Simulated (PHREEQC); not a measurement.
Reverse-osmosis permeate: an equilibrium model

A made-up water analysis in mg/kgw, 36 °C, pH 5.95, pe 9.7: Na 2.14; K 0.0166; Ca 9.01; Mg 5.07; Cl 2.81; S(6) as SO4 4.74; Alkalinity as HCO3 49.4; Li 0.0121; O(0) (dissolved oxygen) 0.0229; Ba 2.75.

Cl is adjusted to close the charge balance.
Valence states are taken as typed.

All values are PHREEQC results (ion-association model, phreeqc.dat), not measurements.

This is a speciation only: nothing precipitates in the calculation.

Task: Predict the specific conductance.

Result: specific conductance 127 µS/cm.

Task: In which forms is C present?

Result: CO2 68 %, HCO3- 31 % of the C.

The solution is supersaturated, for example in Barite, so a real one may precipitate; this is no full list. Species that the database lacks are ignored. Away from 25 °C the constants follow the database's enthalpies or fits; those with neither stay at their 25 °C values.
